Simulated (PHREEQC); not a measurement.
PHREEQC input (ion-association model, wateq4f.dat):

```
SOLUTION 1
  temp 60
  units mmol/kgw
  pH 7 charge
  S(6) 36
  Cu(2) 36
  C(4) 4.2
  Na 4.2
END
```

Output (species under 1e-08 mol/kgw left out):

```
Initial solution 1.

-----------------------------Solution composition------------------------------

	Elements           Molality       Moles

	C(4)              4.200e-03   4.200e-03
	Cu(2)             3.600e-02   3.600e-02
	Na                4.200e-03   4.200e-03
	S(6)              3.600e-02   3.600e-02

----------------------------Description of solution----------------------------

                                       pH  =   5.030      Charge balance
                                       pe  =   4.000
                        Activity of water  =   0.999
                 Ionic strength (mol/kgw)  =   8.477e-02
                       Mass of water (kg)  =   1.000e+00
                 Total alkalinity (eq/kg)  =   4.200e-03
                       Total CO2 (mol/kg)  =   4.200e-03
                       Temperature (°C)  =  60.00
                  Electrical balance (eq)  =   2.635e-13
 Percent error, 100*(Cat-|An|)/(Cat+|An|)  =   0.00
                               Iterations  =  12
                                  Total H  = 1.110166e+02
                                  Total O  = 5.566280e+01

----------------------------Distribution of species----------------------------

                                               Log       Log       Log    mole V
   Species          Molality    Activity  Molality  Activity     Gamma  cm³/mol

   H+              1.135e-05   9.335e-06    -4.945    -5.030    -0.085      0.00
   OH-             1.305e-08   9.933e-09    -7.884    -8.003    -0.119     (0)
   H2O             5.551e+01   9.989e-01     1.744    -0.000     0.000     18.32
C(4)          4.200e-03
   CO2             3.127e-03   3.189e-03    -2.505    -2.496     0.008     (0)
   CuHCO3+         8.002e-04   6.223e-04    -3.097    -3.206    -0.109     (0)
   HCO3-           2.223e-04   1.749e-04    -3.653    -3.757    -0.104     (0)
   CuCO3           5.030e-05   5.129e-05    -4.298    -4.290     0.008     (0)
   NaHCO3          3.012e-07   3.071e-07    -6.521    -6.513     0.008     (0)
Cu(2)         3.600e-02
   Cu+2            1.789e-02   7.100e-03    -1.747    -2.149    -0.401     (0)
   CuSO4           1.415e-02   1.443e-02    -1.849    -1.841     0.008     (0)
   Cu2(OH)2+2      1.548e-03   5.663e-04    -2.810    -3.247    -0.437     (0)
   CuHCO3+         8.002e-04   6.223e-04    -3.097    -3.206    -0.109     (0)
   CuCO3           5.030e-05   5.129e-05    -4.298    -4.290     0.008     (0)
   CuOH+           9.887e-06   7.598e-06    -5.005    -5.119    -0.114     (0)
   Cu(OH)2         1.666e-06   1.699e-06    -5.778    -5.770     0.008     (0)
Na            4.200e-03
   Na+             4.005e-03   3.123e-03    -2.397    -2.505    -0.108     (0)
   NaSO4-          1.946e-04   1.531e-04    -3.711    -3.815    -0.104     (0)
   NaHCO3          3.012e-07   3.071e-07    -6.521    -6.513     0.008     (0)
S(6)          3.600e-02
   SO4-2           2.163e-02   8.019e-03    -1.665    -2.096    -0.431     (0)
   CuSO4           1.415e-02   1.443e-02    -1.849    -1.841     0.008     (0)
   NaSO4-          1.946e-04   1.531e-04    -3.711    -3.815    -0.104     (0)
   HSO4-           2.210e-05   1.714e-05    -4.656    -4.766    -0.111     (0)

------------------------------Saturation indices-------------------------------

  Phase               SI** log IAP   log K(333 K,   1 atm)

  Antlerite         3.29     11.58    8.29  Cu3(OH)4SO4
  Azurite           4.78      6.16    1.37  Cu3(OH)2(CO3)2
  Brochantite       4.15     19.49   15.34  Cu4(OH)6SO4
  Chalcanthite     -1.72     -4.25   -2.53  CuSO4:5H2O
  CO2(g)           -0.71     -2.50   -1.78  CO2
  Cu(OH)2           0.44      7.91    7.47  Cu(OH)2
  CuCO3            -1.39    -11.02   -9.63  CuCO3
  CuOCuSO4         -5.12      3.67    8.79  CuO:CuSO4
  CuSO4            -5.86     -4.24    1.61  CuSO4
  H2(g)           -18.06    -21.35   -3.29  H2
  H2O(g)           -0.70     -0.00    0.70  H2O
  Langite           5.75     19.49   13.74  Cu4(OH)6SO4:H2O
  Malachite         3.41      7.03    3.63  Cu2(OH)2CO3
  Mirabilite       -7.46     -7.11    0.35  Na2SO4:10H2O
  Nahcolite        -6.00     -6.26   -0.26  NaHCO3
  Natron          -13.79    -13.89   -0.10  Na2CO3:10H2O
  O2(g)           -36.52    -39.58   -3.06  O2
  Tenorite          1.46      7.91    6.45  CuO
  Thenardite       -6.88     -7.11   -0.22  Na2SO4
  Thermonatrite   -13.79    -13.88   -0.09  Na2CO3:H2O
  Trona           -17.96    -20.15   -2.18  NaHCO3:Na2CO3:2H2O

**For a gas, SI = log10(fugacity). Fugacity = pressure * phi / 1 atm.
  For ideal gases, phi = 1.
```

No solid was allowed to form. Saturation is exceeded, for instance for Malachite, Cu(OH)2; the values hold only as long as no solid forms. Away from 25 °C the constants follow the database's enthalpies or fits; those with neither stay at their 25 °C values. Rows of some solids may be left out of the saturation table. The pe isn't typed and stays at its default of 4, so the indices of metals, sulfur and redox gases mean little. Solids whose constants lack an enthalpy keep their 25 °C log K in the table.
